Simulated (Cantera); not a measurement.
A Cantera script and what it prints.

```python
import numpy as np
import cantera as ct

gas_names = """
    N2 CL2
""".split()
cond_names = """
    Si(cr) Si3N4(a)
""".split()


def load(file, names, dense=False):
    # The tables refer to 1 bar. Condensed volumes are neglected.
    table = {s.name: s for s in ct.Species.list_from_file(file)}
    out = []
    for n in names:
        d = dict(table[n].input_data)
        d["thermo"] = dict(d["thermo"], **{"reference-pressure": 1e5})
        if dense:
            d["equation-of-state"] = {"model": "constant-volume", "density": "1e6 g/cm^3"}
        out.append(ct.Species.from_dict(d))
    return out


species = {s.name: s for s in load("nasa_gas.yaml", gas_names) + load("nasa_condensed.yaml", cond_names)}
T = 1475
g = {n: (s.thermo.h(T) - T * s.thermo.s(T)) / (ct.gas_constant * T * np.log(10)) for n, s in species.items()}
valid = cond_names  # the entries whose range holds T


def stable(la, lb):
    # potentials (over RT ln 10) of the two non-metals from log10 p(N2) and log10 p(CL2) in bar
    mu = {}
    mu["N"] = (g["N2"] + la) / 2
    mu["Cl"] = (g["CL2"] + lb) / 2
    cost = {}
    for n in valid:
        c = species[n].composition
        cost[n] = (g[n] - sum(c.get(e, 0) * m for e, m in mu.items())) / c["Si"]
    return min(cost, key=cost.get)


results = []
for lb in [0, -2.9, -5.8, -8.6, -11.5, -14.4, -17.2, -20.1, -23]:
    row = [stable(la, lb) for la in [-16, -15, -14, -13, -12, -11, -10, -9, -8, -7, -6, -5, -4, -3, -2, -1, 0, 1]]
    results.append(row)
    print(f"{lb:6.1f}  " + " ".join(f"{valid.index(n):x}" for n in row))
print("key: " + ", ".join(f"{i:x} {n}" for i, n in enumerate(valid)))
```

Result:

```
   0.0  0 0 0 0 0 0 0 0 0 0 0 0 1 1 1 1 1 1
  -2.9  0 0 0 0 0 0 0 0 0 0 0 0 1 1 1 1 1 1
  -5.8  0 0 0 0 0 0 0 0 0 0 0 0 1 1 1 1 1 1
  -8.6  0 0 0 0 0 0 0 0 0 0 0 0 1 1 1 1 1 1
 -11.5  0 0 0 0 0 0 0 0 0 0 0 0 1 1 1 1 1 1
 -14.4  0 0 0 0 0 0 0 0 0 0 0 0 1 1 1 1 1 1
 -17.2  0 0 0 0 0 0 0 0 0 0 0 0 1 1 1 1 1 1
 -20.1  0 0 0 0 0 0 0 0 0 0 0 0 1 1 1 1 1 1
 -23.0  0 0 0 0 0 0 0 0 0 0 0 0 1 1 1 1 1 1
key: 0 Si(cr), 1 Si3N4(a)
```

Source: NASA polynomial tables (part measured, part estimated), evaluated in Cantera. The tables' values for SiN are old estimates. Part of the grid cannot be reached: there another gas would pass 10 bar, or a non-metal would condense.
